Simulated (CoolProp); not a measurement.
The fluid at 298.15 K and 1.88 MPa (liquid) is heated at constant pressure to 328.9 K. The same conditions are run with several fluids, on thermodynamics alone (safety and materials aside).

Computed with CoolProp (reference Helmholtz-energy equation of state of each fluid (octamethyltrisiloxane (MDM): Thol 2017; chloromethane (R40): Thol 2014; R22: Kamei 1995; R1234ze(E): Thol 2016; tetrahydrofuran: Fiedler 2023)).

```
fluid                        heat (kJ/kg)  final phase  final density (kg/m³)
---------------------------  ------------  -----------  ---------------------
octamethyltrisiloxane (MDM)             …       liquid                      …
chloromethane (R40)                  51.1       liquid                    847
R22                                   195          gas                      …
R1234ze(E)                           44.0       liquid                      …
tetrahydrofuran                         …       liquid                      …
```

### Question
Complete the blanks.

### Answer

- octamethyltrisiloxane (MDM), heat (kJ/kg): 55.8
- octamethyltrisiloxane (MDM), final density (kg/m³): 787
- R22, final density (kg/m³): 78.0
- R1234ze(E), final density (kg/m³): 1060
- tetrahydrofuran, heat (kJ/kg): 54.7
- tetrahydrofuran, final density (kg/m³): 849
